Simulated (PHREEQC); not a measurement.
Synthetic water in mg/L, 20 °C, pH 7.62, pe -0.3:

| constituent | mg/L |
|---|---|
| Na | 6.47 |
| K | 19 |
| Ca | 159 |
| Mg | 21.8 |
| Cl | 90.3 |
| S(6) as SO4 | 302 |
| Alkalinity as HCO3 | 111 |
| Ba | 0.279 |
| N(-3) as NH4 | 1.02 |
| F | 0.0205 |
| Br | 0.138 |
| Mn(2) | 15.6 |
| Li | 0.0587 |

Cl is adjusted to close the charge balance.
Valence states are taken as typed.

Computed with PHREEQC (ion-association model, wateq4f.dat).

Task: The ionic strength comes out as 0.0162 mol/kgw. What activity coefficients do F-, Ca+2, MnCl+, NaSO4-, Mn+2 get?

Result: F- 0.88, Ca+2 0.62, MnCl+ 0.89, NaSO4- 0.89, Mn+2 0.62.

This is a speciation only: nothing precipitates in the calculation. Saturation is exceeded, for instance for Rhodochrosite, Barite; the values hold only as long as no solid forms. Species that the database lacks are ignored.
